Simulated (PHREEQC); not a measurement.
PHREEQC input (ion-association model, wateq4f.dat):

```
SOLUTION 1
  temp 25
  units mmol/kgw
  pH 7 charge
  F 5.1
  S(6) 25
  Mn(2) 25
END
```

Output:

```
Initial solution 1.

-----------------------------Solution composition------------------------------

	Elements           Molality       Moles

	F                 5.100e-03   5.100e-03
	Mn(2)             2.500e-02   2.500e-02
	S(6)              2.500e-02   2.500e-02

----------------------------Description of solution----------------------------

                                       pH  =   2.948      Charge balance
                                       pe  =   4.000
                        Activity of water  =   0.999
                 Ionic strength (mol/kgw)  =   6.615e-02
                       Mass of water (kg)  =   1.000e+00
                 Total alkalinity (eq/kg)  =  -5.100e-03
                       Temperature (°C)  =  25.00
                  Electrical balance (eq)  =  -1.416e-14
 Percent error, 100*(Cat-|An|)/(Cat+|An|)  =  -0.00
                               Iterations  =   8
                                  Total H  = 1.110175e+02
                                  Total O  = 5.560622e+01

----------------------------Distribution of species----------------------------

                                               Log       Log       Log    mole V
   Species          Molality    Activity  Molality  Activity     Gamma  cm³/mol

   H+              1.339e-03   1.128e-03    -2.873    -2.948    -0.075      0.00
   OH-             1.119e-11   8.865e-12   -10.951   -11.052    -0.101     (0)
   H2O             5.551e+01   9.992e-01     1.744    -0.000     0.000     18.07
F             5.100e-03
   HF              2.792e-03   2.835e-03    -2.554    -2.547     0.007     (0)
   F-              2.115e-03   1.675e-03    -2.675    -2.776    -0.101     (0)
   MnF+            1.053e-04   8.514e-05    -3.978    -4.070    -0.092     (0)
   HF2-            2.301e-05   1.823e-05    -4.638    -4.739    -0.101     (0)
   H2F2            2.063e-05   2.095e-05    -4.686    -4.679     0.007     (0)
H(0)          1.775e-17
   H2              8.876e-18   9.012e-18   -17.052   -17.045     0.007     (0)
Mn(2)         2.500e-02
   Mn+2            1.638e-02   7.345e-03    -1.786    -2.134    -0.348     (0)
   MnSO4           8.519e-03   8.649e-03    -2.070    -2.063     0.007     (0)
   MnF+            1.053e-04   8.514e-05    -3.978    -4.070    -0.092     (0)
   MnOH+           2.068e-10   1.672e-10    -9.685    -9.777    -0.092     (0)
   Mn(OH)3-        9.998e-29   8.085e-29   -28.000   -28.092    -0.092     (0)
O(0)          0.000e+00
   O2              0.000e+00   0.000e+00   -58.297   -58.290     0.007     (0)
S(6)          2.500e-02
   SO4-2           1.558e-02   6.622e-03    -1.808    -2.179    -0.372     (0)
   MnSO4           8.519e-03   8.649e-03    -2.070    -2.063     0.007     (0)
   HSO4-           9.041e-04   7.264e-04    -3.044    -3.139    -0.095     (0)

------------------------------Saturation indices-------------------------------

  Phase               SI** log IAP   log K(298 K,   1 atm)

  Birnessite      -25.95     17.66   43.60  MnO2
  H2(g)           -13.90    -17.05   -3.15  H2
  H2O(g)           -1.51     -0.00    1.51  H2O
  Hausmannite     -35.85     25.18   61.03  Mn3O4
  Manganite       -14.63     10.71   25.34  MnOOH
  MnSO4            -6.98     -4.31    2.67  MnSO4
  Nsutite         -24.91     17.66   42.56  MnO2
  O2(g)           -55.40    -58.29   -2.89  O2
  Pyrochroite     -11.44      3.76   15.20  Mn(OH)2
  Pyrolusite      -23.72     17.66   41.38  MnO2

**For a gas, SI = log10(fugacity). Fugacity = pressure * phi / 1 atm.
  For ideal gases, phi = 1.
```

Precipitation was switched off in this run. Complexes and solids missing from the database can't appear. Rows of some solids may be left out of the saturation table. The pe isn't typed and stays at its default of 4, so the indices of metals, sulfur and redox gases mean little.
